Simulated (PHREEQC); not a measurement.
0.063 g of hydrous ferric oxide (600 m²/g; 0.2 weak and 0.005 strong sites per Fe, Dzombak-Morel constants, diffuse double layer) in 1 kg of water with 0.005 mol/kgw of an inert sodium salt and 0.01 mmol/kgw NaAsO2, at 25 °C; the pH is set by adding NaOH or the inert anion's acid. No oxygen is let in. CO2 from the air is kept out. No solid was allowed to form.

Base run: PHREEQC, ion-association model, wateq4f.dat. Each further column changes one thing. The table gives As sorbed (%).

```csv
pH,base,background salt from 0.005 to 0.0005 mol/kgw,oxide from 0.063 to 0.32 g/kgw,0.00062 mol/kgw ZnSO4 added
3,85.2,91.8,97.0,2.8
3.5,91.6,94.8,98.4,8.2
4,94.1,95.7,98.9,21.3
5,95.8,96.2,99.2,68.8
5.5,96.1,96.3,99.3,84.1
6,96.2,96.3,99.3,90.8
6.5,96.3,96.3,99.3,92.0
7,96.3,96.3,99.3,89.0
8,96.0,96.0,99.2,65.4
8.5,95.5,95.5,99.1,46.9
9,93.7,93.8,98.8,33.2
```

The oxide is taken as insoluble; below pH 4 it would dissolve. In at least one series the solution becomes supersaturated in solids that the run did not let form, among them Zn(OH)2-e, Zn4(OH)6SO4.
